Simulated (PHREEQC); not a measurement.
Solution (20 °C): 0.0032 mol/kgw K3PO4, 0.0047 mol/kgw Fe(NO3)3 and 0.00093 mol/kgw CO2. Closed to the air; pH follows from the charge balance.

The numbers come from PHREEQC with the ion-association model, wateq4f.dat.

**Question.** Give the saturation index SI = log(IAP/K) of Goethite (FeOOH), Hematite (Fe2O3), Fe(OH)3(a) (Fe(OH)3), Strengite (FePO4:2H2O), before anything precipitates. Which could form?

**Answer.** Goethite +8.65; Hematite +19.29; Fe(OH)3(a) +2.94; Strengite +7.29. Supersaturated: Goethite, Hematite, Fe(OH)3(a), Strengite. (pH 4.55.)

H3PO4, which wateq4f.dat lacks, is added to it with the constant of phreeqc.dat.
